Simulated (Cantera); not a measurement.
A Cantera script and what it prints.

```python
import numpy as np
import cantera as ct

gas_names = """
    Br Br2 H HBr H2 Si SiBr SiBr2 SiBr3 SiBr4 SiH SiHBr3 SiH2 SiH2Br2 SiH3 SiH3Br SiH4 Si2 Si3
""".split()
cond_names = """
    Br2(cr) Br2(L) Si(cr) Si(L)
""".split()


# ... load() reads the species with a 1 bar reference pressure and builds the phases ...
atoms = {
    'Si': {'Si': 1},
    'HBr': {'H': 1, 'Br': 1},
    'H2': {'H': 2},
}
top_T = {}  # K; cautious upper limits of use, not melting points


# ... equilibrate(T, P, feed) seeds the gas with the atoms and calls Mixture.equilibrate('TP', solver="vcs", rtol=1e-11, max_steps=5000) ...
results = []
feed = {'Si': 1, 'HBr': 7.7, 'H2': 0.11}  # mol
T = 1450  # K
P = 10000  # Pa
mix = equilibrate(T, P, feed)
results.append((T, P, feed, dict(zip(mix.species_names, mix.species_moles))))
x = sorted(zip(gas.X, gas.species_names), reverse=True)
print(f"T = {T:g} K  P = {P:g} Pa  gas = {mix.phase_moles(0):.4g} mol")
print("   x: " + "  ".join(f"{s} {v:.3e}" for v, s in x if v > 1e-05))
print("   condensed (mol): " + ("  ".join(f"{mix.phase(i).name} {mix.phase_moles(i):.4g}"
      for i in range(1, mix.n_phases) if mix.phase_moles(i) > 1e-12) or "none"))
```

Output:

```
T = 1450 K  P = 10000 Pa  gas = 7.191 mol
   x: HBr 6.131e-01  H2 2.432e-01  SiBr4 8.028e-02  SiBr2 4.447e-02  SiBr3 1.258e-02  Br 4.544e-03  SiHBr3 1.707e-03  Br2 4.002e-05  SiH2Br2 1.742e-05  H 1.475e-05
   condensed (mol): none
```

Equilibrium computed with Cantera from the NASA thermochemical tables; the gas is ideal and each condensed phase is pure. The tables' values for SiBr3 are old estimates; treat these amounts as uncertain.
